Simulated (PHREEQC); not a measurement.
PHREEQC input (ion-association model, wateq4f.dat):

```
SOLUTION 1
  temp 25
  units mmol/kgw
  pH 7 charge
  S(6) 4.3
  Cu(2) 4.3
  N(5) 0.75
  Sr 0.19
END
```

Output:

```
Initial solution 1.

-----------------------------Solution composition------------------------------

	Elements           Molality       Moles

	Cu(2)             4.300e-03   4.300e-03
	N(5)              7.500e-04   7.500e-04
	S(6)              4.300e-03   4.300e-03
	Sr                1.900e-04   1.900e-04

----------------------------Description of solution----------------------------

                                       pH  =   3.557      Charge balance
                                       pe  =   4.000
                        Activity of water  =   1.000
                 Ionic strength (mol/kgw)  =   1.425e-02
                       Mass of water (kg)  =   1.000e+00
                 Total alkalinity (eq/kg)  =  -3.700e-04
                       Temperature (°C)  =  25.00
                  Electrical balance (eq)  =   1.091e-16
 Percent error, 100*(Cat-|An|)/(Cat+|An|)  =   0.00
                               Iterations  =  12
                                  Total H  = 1.110128e+02
                                  Total O  = 5.552567e+01

----------------------------Distribution of species----------------------------

                                               Log       Log       Log    mole V
   Species          Molality    Activity  Molality  Activity     Gamma  cm³/mol

   H+              3.076e-04   2.773e-04    -3.512    -3.557    -0.045      0.00
   OH-             4.083e-11   3.610e-11   -10.389   -10.443    -0.054     (0)
   H2O             5.551e+01   9.998e-01     1.744    -0.000     0.000     18.07
Cu(2)         4.300e-03
   Cu+2            3.396e-03   2.157e-03    -2.469    -2.666    -0.197     (0)
   CuSO4           9.039e-04   9.069e-04    -3.044    -3.042     0.001     (0)
   CuOH+           8.779e-08   7.778e-08    -7.057    -7.109    -0.053     (0)
   Cu2(OH)2+2      4.281e-09   2.647e-09    -8.368    -8.577    -0.209     (0)
   Cu(OH)2         5.840e-10   5.859e-10    -9.234    -9.232     0.001     (0)
   Cu(OH)3-        1.436e-19   1.273e-19   -18.843   -18.895    -0.052     (0)
   Cu(OH)4-2       1.481e-28   9.159e-29   -27.829   -28.038    -0.209     (0)
H(0)          1.085e-18
   H2              5.425e-19   5.443e-19   -18.266   -18.264     0.001     (0)
N(5)          7.500e-04
   NO3-            7.500e-04   6.616e-04    -3.125    -3.179    -0.054     (0)
O(0)          0.000e+00
   O2              0.000e+00   0.000e+00   -55.853   -55.852     0.001     (0)
S(6)          4.300e-03
   SO4-2           3.295e-03   2.059e-03    -2.482    -2.686    -0.204     (0)
   CuSO4           9.039e-04   9.069e-04    -3.044    -3.042     0.001     (0)
   HSO4-           6.254e-05   5.552e-05    -4.204    -4.256    -0.052     (0)
   SrSO4           3.830e-05   3.842e-05    -4.417    -4.415     0.001     (0)
Sr            1.900e-04
   Sr+2            1.517e-04   9.569e-05    -3.819    -4.019    -0.200     (0)
   SrSO4           3.830e-05   3.842e-05    -4.417    -4.415     0.001     (0)
   SrOH+           1.990e-14   1.770e-14   -13.701   -13.752    -0.051     (0)

------------------------------Saturation indices-------------------------------

  Phase               SI** log IAP   log K(298 K,   1 atm)

  Antlerite        -4.75      3.54    8.29  Cu3(OH)4SO4
  Brochantite      -7.35      7.99   15.34  Cu4(OH)6SO4
  Celestite        -0.07     -6.71   -6.63  SrSO4
  Chalcanthite     -2.71     -5.35   -2.64  CuSO4:5H2O
  Cu(OH)2          -4.19      4.45    8.64  Cu(OH)2
  Cu2(OH)3NO3      -7.08      2.16    9.24  Cu2(OH)3NO3
  CuOCuSO4        -12.43     -0.90   11.53  CuO:CuSO4
  CuSO4            -8.36     -5.35    3.01  CuSO4
  H2(g)           -15.11    -18.26   -3.15  H2
  H2O(g)           -1.51     -0.00    1.51  H2O
  Langite          -8.80      7.99   16.79  Cu4(OH)6SO4:H2O
  O2(g)           -52.96    -55.85   -2.89  O2
  Tenorite         -3.17      4.45    7.62  CuO

**For a gas, SI = log10(fugacity). Fugacity = pressure * phi / 1 atm.
  For ideal gases, phi = 1.
```

Precipitation was switched off in this run. Species that the database lacks are ignored. Rows of some solids may be left out of the saturation table. The pe isn't typed and stays at its default of 4, so the indices of metals, sulfur and redox gases mean little.
